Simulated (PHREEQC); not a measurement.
PHREEQC input (ion-association model, phreeqc.dat):

```
SOLUTION 1
  temp 20
  units mmol/kgw
  pH 7 charge
  C(4) 12.3
  K 11
  Na 2.6
END
```

Output (species under 1e-10 mol/kgw left out):

```
Initial solution 1.

-----------------------------Solution composition------------------------------

	Elements           Molality       Moles

	C(4)              1.230e-02   1.230e-02
	K                 1.100e-02   1.100e-02
	Na                2.600e-03   2.600e-03

----------------------------Description of solution----------------------------

                                       pH  =   9.286      Charge balance
                                       pe  =   4.000
    Specific Conductance (µS/cm,  20°C)  = 1303
                        Density (g/cm³)  =   0.99909
                               Volume (L)  =   1.00216
                        Activity of water  =   1.000
                 Ionic strength (mol/kgw)  =   1.483e-02
                       Mass of water (kg)  =   1.000e+00
                 Total alkalinity (eq/kg)  =   1.360e-02
                       Total CO2 (mol/kg)  =   1.230e-02
                       Temperature (°C)  =  20.00
                  Electrical balance (eq)  =  -3.628e-17
 Percent error, 100*(Cat-|An|)/(Cat+|An|)  =  -0.00
                               Iterations  =   9
                                  Total H  = 1.110234e+02
                                  Total O  = 5.554312e+01

----------------------------Distribution of species----------------------------

                                               Log       Log       Log    mole V
   Species          Molality    Activity  Molality  Activity     Gamma  cm³/mol

   OH-             1.497e-05   1.322e-05    -4.825    -4.879    -0.054     -4.23
   H+              5.744e-10   5.175e-10    -9.241    -9.286    -0.045      0.00
   H2O             5.551e+01   9.996e-01     1.744    -0.000     0.000     18.05
C(4)          1.230e-02
   HCO3-           1.098e-02   9.769e-03    -1.959    -2.010    -0.051     24.39
   CO3-2           1.268e-03   7.950e-04    -2.897    -3.100    -0.203     -5.40
   NaCO3-          2.936e-05   2.601e-05    -4.532    -4.585    -0.053     -1.40
   NaHCO3          1.279e-05   1.284e-05    -4.893    -4.892     0.001      1.80
   CO2             1.214e-05   1.218e-05    -4.916    -4.914     0.001     34.19
K             1.100e-02
   K+              1.100e-02   9.718e-03    -1.959    -2.012    -0.054      8.91
Na            2.600e-03
   Na+             2.558e-03   2.271e-03    -2.592    -2.644    -0.052     -1.63
   NaCO3-          2.936e-05   2.601e-05    -4.532    -4.585    -0.053     -1.40
   NaHCO3          1.279e-05   1.284e-05    -4.893    -4.892     0.001      1.80

------------------------------Saturation indices-------------------------------

  Phase               SI** log IAP   log K(293 K,   1 atm)

  CO2(g)           -3.51     -4.91   -1.41  CO2
  H2(g)           -26.61    -29.70   -3.09  H2
  H2O(g)           -1.63     -0.00    1.63  H2O
  O2(g)           -31.77    -34.62   -2.85  O2

**For a gas, SI = log10(fugacity). Fugacity = pressure * phi / 1 atm.
  For ideal gases, phi = 1.
```

This is a speciation only: nothing precipitates in the calculation. Complexes and solids missing from the database can't appear. Rows of some solids may be left out of the saturation table. The pe isn't typed and stays at its default of 4, so the indices of metals, sulfur and redox gases mean little.
